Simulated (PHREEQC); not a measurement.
Predominance of Cu at 25 °C: total Cu 4e-05 mol/kgw, in an inert sodium salt; pH is set by adding NaOH or an inert acid, and the ionic strength runs from 0.010 to 0.15 mol/kgw over the map. No CO2 enters from the air. The second axis is pe, inside the stability field of water, with full redox equilibrium. Solids allowed: Tenorite, CuMetal, Cuprite. Others were left out.  Each point names the form that holds most of the Cu.

Equilibrium calculation in PHREEQC: ion-association model, wateq4f.dat.

Q: At pe = 4, how does the predominant form change with pH (grid from 1 to 13, step 1)?

A: Cu+2 at pH 1 to 5; Cuprite (solid) at pH 6 to 7; Tenorite (solid) at pH 8 to 13.

Phases and species missing from the database can't appear, and slow reactions may keep a real system off this map.
